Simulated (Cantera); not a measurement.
Input: 1 mol CCl₄, 0.68 mol HCl, held at 952 °C and 1400 Pa.

Cantera equilibrium calculation (NASA polynomials, part measured and part estimated; ideal gas, pure solids and liquids). Candidate condensed phases: C, C₆H₆, C₇H₈, C₈H₁₈; 91 gas species. Rates play no part.

Base state: Cl₂ 0.708, HCl 0.248, Cl 0.0434 (mole fractions); condensed: C(graphite).

What changes in the equilibrium state with this change: CCl₄ replaced by CHF₃?


| species | before | after |
|---|---|---|
| HF | 0 | 0.565 |
| CF₄ | 0 | 0.188 |
| HCl | 0.248 | 0.178 |
| Cl₂ | 0.708 | 0.0538 |
| Cl | 0.0434 | 0.0120 |
| CClF₃ | 0 | 0.00355 |
| CCl₂F₂ | 0 | 6.78e-5 |
| C(graphite), mol | 1.000 | 0.568 |
Gases not in the tables: C₂F₆ and larger saturated fluorocarbons.

What changes in the equilibrium state with this change: temperature from 952 °C to 1525 °C?


```json
[
 {"species": "Cl", "before": "0.0434", "after": "0.760"},
 {"species": "HCl", "before": "0.248", "after": "0.157"},
 {"species": "Cl₂", "before": "0.708", "after": "0.0826"},
 {"species": "C₂Cl₂", "before": "1.40e-7", "after": "1.29e-5"},
 {"species": "C(graphite), mol", "before": "1.000", "after": "1.000"}
]
```
